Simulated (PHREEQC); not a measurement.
Model water analysis in mmol/kgw, 25 °C, pH 8.29, pe 1.7:

```tsv
constituent	mmol/kgw
Na	130
K	2.97
Ca	0.525
Mg	9.48
Cl	105
S(6)	25.8
Alkalinity (meq/kgw)	0.475
Sr	1.54
Ba	0.02
```

Valence states are taken as typed.

Computed with PHREEQC (ion-association model, wateq4f.dat).

Precipitation was switched off in this run.

### Question
Predict the ionic strength.

### Answer
ionic strength 0.172 mol/kgw.

### Question
In which forms is K present?

### Answer
K+ 96 %, KSO4- 3.7 % of the K.

Examples of supersaturated solids here: Barite, Celestite. Others may be too.
